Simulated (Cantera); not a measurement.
## Reactions in the system C-Cl-H-Ti

Source: NASA polynomial tables (part measured, part estimated), evaluated in Cantera. Values are per mole of reaction as written; species without (g) are pure solids or liquids, kept so even where they would boil at 1 bar.

4 TiCl2 + 2 CH2Cl2(g) = H2(g) + C2H2(g) + 4 TiCl3

```json
[
 {"T (K)": "548", "ΔH° (kJ)": "-391.2", "ΔS° (J/K)": "37.9", "ΔG° (kJ)": "-412.0", "log10 K": "39.27"},
 {"T (K)": "598", "ΔH° (kJ)": "-389.2", "ΔS° (J/K)": "41.4", "ΔG° (kJ)": "-413.9", "log10 K": "36.16"},
 {"T (K)": "648", "ΔH° (kJ)": "-387.5", "ΔS° (J/K)": "44.1", "ΔG° (kJ)": "-416.1", "log10 K": "33.54"},
 {"T (K)": "698", "ΔH° (kJ)": "-386.0", "ΔS° (J/K)": "46.4", "ΔG° (kJ)": "-418.4", "log10 K": "31.31"},
 {"T (K)": "748", "ΔH° (kJ)": "-384.7", "ΔS° (J/K)": "48.2", "ΔG° (kJ)": "-420.7", "log10 K": "29.38"},
 {"T (K)": "798", "ΔH° (kJ)": "-383.6", "ΔS° (J/K)": "49.6", "ΔG° (kJ)": "-423.2", "log10 K": "27.70"},
 {"T (K)": "848", "ΔH° (kJ)": "-382.6", "ΔS° (J/K)": "50.8", "ΔG° (kJ)": "-425.7", "log10 K": "26.22"},
 {"T (K)": "898", "ΔH° (kJ)": "-381.8", "ΔS° (J/K)": "51.7", "ΔG° (kJ)": "-428.2", "log10 K": "24.91"},
 {"T (K)": "948", "ΔH° (kJ)": "-381.2", "ΔS° (J/K)": "52.4", "ΔG° (kJ)": "-430.8", "log10 K": "23.74"},
 {"T (K)": "998", "ΔH° (kJ)": "-380.7", "ΔS° (J/K)": "52.9", "ΔG° (kJ)": "-433.5", "log10 K": "22.69"}
]
```

2 CHCl3(g) + 3 TiCl2 = C2H2(g) + 3 TiCl4(g)

| T (K) | ΔH° (kJ) | ΔS° (J/K) | ΔG° (kJ) | log10 K |
|---|---|---|---|---|
| 548 | -313.9 | 401.2 | -533.7 | 50.87 |
| 598 | -315.5 | 398.3 | -553.7 | 48.37 |
| 648 | -317.3 | 395.4 | -573.6 | 46.23 |
| 698 | -319.4 | 392.4 | -593.3 | 44.40 |
| 748 | -321.5 | 389.4 | -612.8 | 42.79 |
| 798 | -323.9 | 386.4 | -632.2 | 41.38 |
| 848 | -326.3 | 383.4 | -651.4 | 40.13 |
| 898 | -328.9 | 380.4 | -670.5 | 39.00 |
| 948 | -331.7 | 377.4 | -689.5 | 37.99 |
| 998 | -334.6 | 374.4 | -708.3 | 37.07 |
